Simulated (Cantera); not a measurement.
A perfectly stirred reactor is fed with C2H4 : O2 : N2 = 1 : 3.45 : 13 (molar parts), at 101000 Pa; it is adiabatic with a 775 K inlet, and is followed from long to short residence time, starting on the burning branch (τ in s: 0.024, 0.0091, 0.0035, 0.0013, 0.0005, 0.00019, 7.2e-05, 2.7e-05, 1e-05).

Model: GRI-Mech 3.0 (53 species, 325 reactions), integrated in Cantera. GRI-Mech 3.0 was tuned for natural gas; its chemistry of ethylene as a main component is partial and can be far from experiment.

Task: What does this change do: inlet temperature 775 to 525 K?

Result: 
```
quantity                                                                      before                               after
------------------------------------------------  ----------------------------------  ----------------------------------
blow-out, bracketed by the residence times tried  burning at 27.0 µs, out at 10.0 µs  burning at 27.0 µs, out at 10.0 µs
x(C2H4) at τ = 24.0 ms                                                       1.63e-6                             2.73e-6
x(O2) at τ = 24.0 ms                                                          0.0314                              0.0302
x(CH2O) at τ = 24.0 ms                                                       2.33e-7                             3.58e-7
x(CH2) at τ = 24.0 ms                                                        1.40e-7                             1.74e-7
x(N2O) at τ = 24.0 ms                                                        4.38e-7                             3.54e-7
x(C2H4) at τ = 0.500 ms                                                      3.91e-5                             5.35e-5
x(O2) at τ = 0.500 ms                                                         0.0423                              0.0413
x(CH2O) at τ = 0.500 ms                                                      5.12e-6                             6.63e-6
x(CH2) at τ = 0.500 ms                                                       2.67e-6                             2.76e-6
x(N2O) at τ = 0.500 ms                                                       1.97e-7                             1.85e-7
```
